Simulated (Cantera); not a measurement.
An adiabatic, constant-volume homogeneous reactor starts with C₂H₄ : O₂ : N₂ = 1 : 5.88 : 26.5 (molar parts), equivalence ratio 0.51, at 1298 K and 9.70 bar. Integrator tolerance rtol = 1e-08.

Computed with Cantera and GRI-Mech 3.0 (53 species, 325 reactions). GRI-Mech 3.0 was tuned for natural gas; its chemistry of ethylene as a main component is partial and can be far from experiment.

Task: What does this change do: constant pressure in place of constant volume?

Result: 
```json
[
 {"quantity": "time of steepest temperature rise", "before": "0.114 ms", "after": "0.117 ms"},
 {"quantity": "temperature at 0.700 s", "before": "2527 K", "after": "2300 K"},
 {"quantity": "equilibrium temperature", "before": "2527 K", "after": "2300 K"},
 {"quantity": "x(C₂H₄) at 0.700 s", "before": "<1e-12 (gas-phase equilibrium <1e-12)", "after": "<1e-12 (gas-phase equilibrium <1e-12)"},
 {"quantity": "x(O₂) at 0.700 s", "before": "0.0782 (gas-phase equilibrium 0.0782)", "after": "0.0809 (gas-phase equilibrium 0.0809)"},
 {"quantity": "x(H₂O) at 0.700 s", "before": "0.0571 (gas-phase equilibrium 0.0571)", "after": "0.0584 (gas-phase equilibrium 0.0584)"},
 {"quantity": "x(C₂H₆) at 0.700 s", "before": "<1e-12 (gas-phase equilibrium <1e-12)", "after": "<1e-12 (gas-phase equilibrium <1e-12)"},
 {"quantity": "x(H₂O₂) at 0.700 s", "before": "5.19e-7 (gas-phase equilibrium 5.19e-7)", "after": "2.29e-7 (gas-phase equilibrium 2.29e-7)"}
]
```

Task: What does this change do: initial temperature 1298 to 1148 K?

Result: 
```json
[
 {"quantity": "time of steepest temperature rise", "before": "0.114 ms", "after": "3.87 ms"},
 {"quantity": "temperature at 0.700 s", "before": "2527 K", "after": "2420 K"},
 {"quantity": "equilibrium temperature", "before": "2527 K", "after": "2420 K"},
 {"quantity": "x(C₂H₄) at 0.700 s", "before": "<1e-12 (gas-phase equilibrium <1e-12)", "after": "<1e-12 (gas-phase equilibrium <1e-12)"},
 {"quantity": "x(O₂) at 0.700 s", "before": "0.0782 (gas-phase equilibrium 0.0782)", "after": "0.0795 (gas-phase equilibrium 0.0795)"},
 {"quantity": "x(H₂O) at 0.700 s", "before": "0.0571 (gas-phase equilibrium 0.0571)", "after": "0.0580 (gas-phase equilibrium 0.0580)"},
 {"quantity": "x(C₂H₆) at 0.700 s", "before": "<1e-12 (gas-phase equilibrium <1e-12)", "after": "<1e-12 (gas-phase equilibrium <1e-12)"},
 {"quantity": "x(H₂O₂) at 0.700 s", "before": "5.19e-7 (gas-phase equilibrium 5.19e-7)", "after": "4.37e-7 (gas-phase equilibrium 4.37e-7)"}
]
```
